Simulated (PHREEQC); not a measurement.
Part of a PHREEQC output (ion-association model, phreeqc.dat) (species under 1e-09 mol/kgw left out):

```
Initial solution 1.

-----------------------------Solution composition------------------------------

	Elements           Molality       Moles

	B                 7.600e-04   7.600e-04
	Cl                6.500e-04   6.500e-04
	Cu(2)             3.800e-04   3.800e-04
	F                 3.040e-03   3.040e-03

----------------------------Description of solution----------------------------

                                       pH  =   2.993      Charge balance
                                       pe  =   4.000
    Specific Conductance (µS/cm,  25°C)  = 499
                        Density (g/cm³)  =   0.99715
                               Volume (L)  =   1.00301
                        Activity of water  =   1.000
                 Ionic strength (mol/kgw)  =   2.195e-03
                       Mass of water (kg)  =   1.000e+00
                 Total alkalinity (eq/kg)  =  -2.930e-03
                       Temperature (°C)  =  25.00
                  Electrical balance (eq)  =   2.200e-17
 Percent error, 100*(Cat-|An|)/(Cat+|An|)  =   0.00
                               Iterations  =   9
                                  Total H  = 1.110168e+02
                                  Total O  = 5.550810e+01

----------------------------Distribution of species----------------------------

                                               Log       Log       Log    mole V
   Species          Molality    Activity  Molality  Activity     Gamma  cm³/mol

   H+              1.068e-03   1.017e-03    -2.972    -2.993    -0.021      0.00
   H2O             5.551e+01   9.999e-01     1.744    -0.000     0.000     18.07
B             7.600e-04
   H3BO3           6.013e-04   6.016e-04    -3.221    -3.221     0.000     39.23
   BF4-            1.064e-04   1.011e-04    -3.973    -3.995    -0.022     (0)
   BF3OH-          2.684e-05   2.549e-05    -4.571    -4.594    -0.022     (0)
   BF2(OH)2-       2.516e-05   2.389e-05    -4.599    -4.622    -0.022     (0)
   BF(OH)3-        2.413e-07   2.291e-07    -6.617    -6.640    -0.022     (0)
Cl            6.500e-04
   Cl-             6.495e-04   6.165e-04    -3.187    -3.210    -0.023     18.09
   CuCl+           5.342e-07   5.072e-07    -6.272    -6.295    -0.023      0.65
Cu(2)         3.800e-04
   Cu+2            3.739e-04   3.056e-04    -3.427    -3.515    -0.088    -26.56
   CuF+            5.602e-06   5.320e-06    -5.252    -5.274    -0.022     (0)
   CuCl+           5.342e-07   5.072e-07    -6.272    -6.295    -0.023      0.65
   CuOH+           3.164e-09   3.004e-09    -8.500    -8.522    -0.023     (0)
F             3.040e-03
   HF              1.459e-03   1.459e-03    -2.836    -2.836     0.000     12.50
   F-              1.008e-03   9.565e-04    -2.997    -3.019    -0.023     -1.30
   BF4-            1.064e-04   1.011e-04    -3.973    -3.995    -0.022     (0)
   BF3OH-          2.684e-05   2.549e-05    -4.571    -4.594    -0.022     (0)
   BF2(OH)2-       2.516e-05   2.389e-05    -4.599    -4.622    -0.022     (0)
   HF2-            5.640e-06   5.356e-06    -5.249    -5.271    -0.022     22.08
   CuF+            5.602e-06   5.320e-06    -5.252    -5.274    -0.022     (0)
   BF(OH)3-        2.413e-07   2.291e-07    -6.617    -6.640    -0.022     (0)

------------------------------Saturation indices-------------------------------

  Phase               SI** log IAP   log K(298 K,   1 atm)

  H2(g)           -14.03    -17.14   -3.10  H2
  H2O(g)           -1.50     -0.00    1.50  H2O
  O2(g)           -55.22    -58.11   -2.89  O2

**For a gas, SI = log10(fugacity). Fugacity = pressure * phi / 1 atm.
  For ideal gases, phi = 1.
```

### Question
What share of the B does its main species hold, and what mean charge does dissolved B carry?

### Answer
H3BO3 holds 79 % of the B; over all its species the charge per B is -0.21.

Precipitation was switched off in this run. Real BF4- forms and hydrolyses slowly; the run takes it at equilibrium. Rows of some solids may be left out of the saturation table. The pe isn't typed and stays at its default of 4, so the indices of metals, sulfur and redox gases mean little. The printed conductance leaves out ions that have no diffusion coefficient in the database.
